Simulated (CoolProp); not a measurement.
The fluid at 303.96 K and 0.307 MPa is throttled through a valve to 0.208 MPa with no heat exchange. The same conditions are run with several fluids, on thermodynamics alone (safety and materials aside).

Values from CoolProp's reference Helmholtz-energy equation of state of each fluid (R1234ze(E): Thol 2016; ethylene: Smukala 2000; hydrogen sulfide: Lemmon 2006; ammonia: Gao 2020; dry air: Lemmon 2000). Blends and air are pseudo-pure fits.

```csv
fluid,temperature change (K),final density (kg/m³)
R1234ze(E),-2.0,9.92
ethylene,-1.0,2.34
hydrogen sulfide,-1.6,2.86
ammonia,-2.6,1.44
dry air,-0.2,2.39
```
